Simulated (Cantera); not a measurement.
Feed: 1 mol Si, 0.048 mol CO2, a varied amount of N2, held at 88.0 mbar.

Equilibrium computed with Cantera from the NASA thermochemical tables; the gas is ideal and each condensed phase is pure. Candidate condensed phases: C, Si, SiC, SiO2, Si2N2O, Si3N4; 34 gas species. N2 is the only nitrogen source here; it is nearly inert below about 1500 K, so the nitride shown seldom forms there in practice. Mutual solubility and eutectic melting of coexisting phases are not modelled. Equilibrium is a limit: real reactors are often held back by kinetics, nucleation or transport.

Stable condensed phases, one row left out:

```
T in K \ n(N2) in mol
           4 5.1 6.5 8.3  11  13  17  22  28  36
   1900    A   A   B   B   B   B   B   B   B   B
   1800    A   A   A   A   A   C   C   C   C   D
   1600    A   A   A   A   A   A   A   A   A   A
   1500    E   E   E   E   E   E   E   E   E   E
   1400    E   E   E   E   E   E   E   E   E   E
   1300    E   E   E   E   E   E   E   E   E   E
   1200    E   E   E   E   E   E   E   E   E   E
   1100    E   E   E   E   E   E   E   E   E   E
   1000    E   E   E   E   E   E   E   E   E   E
```

A: SiC + Si2N2O + Si3N4; B: SiC + Si3N4; C: Si2N2O + Si3N4; D: Si3N4; E: C + Si2N2O + Si3N4.

Q: Give the row for 1700 K.

A: 4: SiC + Si2N2O + Si3N4; 5.1: SiC + Si2N2O + Si3N4; 6.5: SiC + Si2N2O + Si3N4; 8.3: SiC + Si2N2O + Si3N4; 11: SiC + Si2N2O + Si3N4; 13: SiC + Si2N2O + Si3N4; 17: SiC + Si2N2O + Si3N4; 22: SiC + Si2N2O + Si3N4; 28: Si2N2O + Si3N4; 36: Si2N2O + Si3N4.
